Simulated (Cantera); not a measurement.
Input (Python, Cantera):

```python
import numpy as np
import cantera as ct

gas = ct.Solution("gri30.yaml")
gas.TPX = 1075, 100000, {'C2H4': 0.016, 'O2': 0.028, 'N2': 1}
reactor = ct.IdealGasConstPressureReactor(gas, energy="off", clone=False)
net = ct.ReactorNet([reactor])
net.rtol, net.atol = 1e-08, 1e-18
show = ['C2H4', 'O2', 'CH3', 'H2O2', 'HCO', 'NO2', 'H2O']
times = np.geomspace(2e-05, 80, 15)

steps = ct.SolutionArray(gas, extra=["t"])
rows = []
print(f"{'t/s':>10s}{'T/K':>9s}{'P/Pa':>11s}" + "".join(f"{s:>11s}" for s in show))
for t in times:
    while net.time < t:
        t_next = net.step()
        steps.append(gas.state, t=t_next)
    rows.append([np.interp(t, steps.t, y) for y in (steps.T, steps.P, *steps(*show).X.T)])
    print(f"{t:10.3e}{rows[-1][0]:9.1f}{rows[-1][1]:11.4g}" + "".join(f"{x:11.3e}" for x in rows[-1][2:]))
rate = np.gradient(steps.T, steps.t)
print("integrator steps:", len(steps.t))
if steps.T.max() > steps.T[0] + 200:
    print(f"time of steepest temperature rise: {steps.t[rate.argmax()]:.4e} s")
gas.TPX = 1075, 100000, {'C2H4': 0.016, 'O2': 0.028, 'N2': 1}
gas.equilibrate("TP")
print(f"equilibrium (TP): T = {gas.T:.1f} K  " + "  ".join(f"{s} {gas[s].X[0]:.3e}" for s in show))
```

Output:

```
       t/s      T/K       P/Pa       C2H4         O2        CH3       H2O2        HCO        NO2        H2O
 2.000e-05   1075.0      1e+05  1.533e-02  2.682e-02  3.267e-15  1.080e-26  1.197e-16  3.852e-36  9.863e-16
 5.924e-05   1075.0      1e+05  1.533e-02  2.682e-02  1.623e-14  8.449e-25  1.845e-16  7.529e-35  7.783e-15
 1.755e-04   1075.0      1e+05  1.533e-02  2.682e-02  6.751e-14  5.590e-23  2.359e-16  1.183e-33  3.922e-14
 5.197e-04   1075.0      1e+05  1.533e-02  2.682e-02  2.342e-13  2.521e-21  3.033e-16  1.594e-32  1.574e-13
 1.539e-03   1075.0      1e+05  1.533e-02  2.682e-02  7.972e-13  1.073e-19  5.318e-16  2.647e-31  6.937e-13
 4.559e-03   1075.0      1e+05  1.533e-02  2.682e-02  3.565e-12  7.936e-18  1.729e-15  1.229e-29  4.767e-12
 1.350e-02   1075.0      1e+05  1.533e-02  2.682e-02  6.526e-11  5.626e-15  2.956e-14  9.461e-27  1.220e-10
 4.000e-02   1075.0      1e+05  7.479e-03  1.482e-02  2.935e-05  1.414e-04  9.418e-07  5.205e-11  9.261e-03
 1.185e-01   1075.0      1e+05  1.144e-03  2.362e-03  5.378e-06  1.644e-07  1.148e-08  1.181e-11  1.878e-02
 3.509e-01   1075.0      1e+05  4.749e-04  8.761e-04  2.182e-06  1.373e-08  1.658e-09  3.982e-12  1.967e-02
 1.039e+00   1075.0      1e+05  2.530e-04  3.158e-04  8.526e-07  2.049e-09  2.870e-10  1.461e-12  1.991e-02
 3.079e+00   1075.0      1e+05  1.678e-04  1.070e-04  3.104e-07  3.201e-10  6.350e-11  5.023e-13  1.990e-02
 9.119e+00   1075.0      1e+05  1.313e-04  3.478e-05  1.072e-07  4.303e-11  1.769e-11  1.563e-13  1.978e-02
 2.701e+01   1075.0      1e+05  1.158e-04  1.091e-05  3.740e-08  5.225e-12  5.756e-12  4.433e-14  1.963e-02
 8.000e+01   1075.0      1e+05  1.095e-04  2.983e-06  1.521e-08  6.234e-13  2.306e-12  1.032e-14  1.946e-02
integrator steps: 2416
equilibrium (TP): T = 1075.0 K  C2H4 4.650e-15  O2 1.665e-19  CH3 1.248e-13  H2O2 3.097e-20  HCO 6.317e-13  NO2 1.936e-24  H2O 1.102e-02
```

Model: GRI-Mech 3.0 (53 species, 325 reactions), integrated in Cantera. GRI-Mech 3.0 was tuned for natural gas; its chemistry of ethylene as a main component is partial and can be far from experiment. The temperature is held fixed by assumption; the heat of reaction is taken as removed at once.
